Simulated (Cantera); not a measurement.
Predominance diagram of Fe at 477 °C against the partial pressures of O₂ and S₂ (log10, bar). Cantera with NASA thermochemical tables; ideal gases at 1 bar, condensed phases pure. Candidates: Fe(α), FeO(s), FeS(s), FeSO₄(s), FeS₂(s), Fe₂O₃(s), Fe₂(SO₄)₃(s), Fe₃O₄(s). Only these pure phases compete in this equilibrium. FeO, FeS: taken at fixed stoichiometry.

```
log p(S₂) \ log p(O₂)
        columns: -26, -24.7, -23.4, -22.1, -20.8, -19.5, -18.2, -16.9, -15.6, -14.3, -13, -11.7, -10.4, -9.1, -7.8, -6.5, -5.2, -3.9, -2.6, -1.3, 0
      1  A A A A A A A A A A A A A A A A A A A A A
   -1.5  B B B B B A A A A A A A A A A A A A A A A
   -3.9  B B B B B C A A A A A A A A A A A A A A A
   -6.4  D D D C C C E A A A A A A A A A A A A A A
   -8.8  D C C C C C E E A A A A A A A A A A A A A
  -11.3  C C C C C C E E E A A A A A A A A A A A A
  -13.7  C C C C C C E E E F A A A A A A A A A A A
  -16.2  C C C C C C E E E E F A A A A A A A A A A
  -18.6  C C C C C C E E E E E F A A A A A A A A A
  -21.1  C C C C C C E E E E E E F A A A A A A A A
  -23.5  C C C C C C E E E E E E F G A A A A A A A
    -26  C C C C C C E E E E E E E F G A A A A A A
```

A: out of reach (another gas would pass 10 bar, or a non-metal would condense); B: FeS₂(s); C: Fe₃O₄(s); D: FeS(s); E: Fe₂O₃(s); F: FeSO₄(s); G: Fe₂(SO₄)₃(s).
